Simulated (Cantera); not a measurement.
## Stirred combustor or abatement burner

A perfectly stirred reactor is fed with 1.53 % C2H4, 8.21 % O2, 90.3 % N2, at 1.01 bar; it is adiabatic with a 625 K inlet, and is followed from long to short residence time, starting on the burning branch (τ in s: 0.051, 0.015, 0.0045, 0.0013, 0.0004, 0.00012, 3.5e-05, 1e-05, 3.1e-06).

Model: GRI-Mech 3.0 (53 species, 325 reactions), integrated in Cantera. GRI-Mech 3.0 was tuned for natural gas; its chemistry of ethylene as a main component is partial and can be far from experiment.

| τ (s) | T (K) | x C2H4 | x O2 | x OH | x HO2 | x C2H |
|---|---|---|---|---|---|---|
| 0.051 | 1218 | 4.34e-5 | 0.0371 | 0.000111 | 1.05e-5 | 2.57e-11 |
| 0.015 | 1194 | 0.000101 | 0.0385 | 0.000142 | 1.87e-5 | 5.10e-11 |
| 0.0045 | 625 | 0.0153 | 0.0821 | <1e-12 | <1e-12 | <1e-12 |
| 0.0013 | 625 | 0.0153 | 0.0821 | <1e-12 | <1e-12 | <1e-12 |
| 0.00040 | 625 | 0.0153 | 0.0821 | <1e-12 | <1e-12 | <1e-12 |
| 0.00012 | 625 | 0.0153 | 0.0821 | <1e-12 | <1e-12 | <1e-12 |
| 3.5e-5 | 625 | 0.0153 | 0.0821 | <1e-12 | <1e-12 | <1e-12 |
| 1.0e-5 | 625 | 0.0153 | 0.0821 | <1e-12 | <1e-12 | <1e-12 |
| 3.1e-6 | 625 | 0.0153 | 0.0821 | <1e-12 | <1e-12 | <1e-12 |
x: mole fraction; the columns are a selection and need not sum to one.
